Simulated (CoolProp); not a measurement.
A single-stage vapour-compression cycle with R1234ze(E): evaporating at 252.15 K (dew point), condensing at 276.15 K (bubble point), superheat 10 K, subcooling 5 K, compressor efficiency 0.65, no pressure losses. Each further row changes one setting.

The numbers come from the reference Helmholtz-energy equation of state, Thol 2016 in CoolProp.

| case | cooling COP | pressure ratio | discharge temperature (K) | refrigerating effect (kJ/kg) | volumetric capacity (kJ/m³) |
|---|---|---|---|---|---|
| as stated | 6.44 | 2.61 | 297.9 | 180 | 906 |
| evaporating temperature 257.15 K | 8.45 | 2.10 | 295.0 | 184 | 1130 |
| condensing temperature 271.15 K | ___ | ___ | 290.9 | 187 | 939 |
| subcooling 10 K | 6.67 | 2.61 | 297.9 | 187 | 939 |
| superheat 20 K | ___ | 2.61 | 308.4 | 189 | 909 |
| compressor efficiency 0.55 | 5.45 | 2.61 | 303.4 | 180 | 906 |

Q: Complete the blanks.

A: 
- condensing temperature 271.15 K, cooling COP: 8.29
- condensing temperature 271.15 K, pressure ratio: 2.17
- superheat 20 K, cooling COP: 6.46
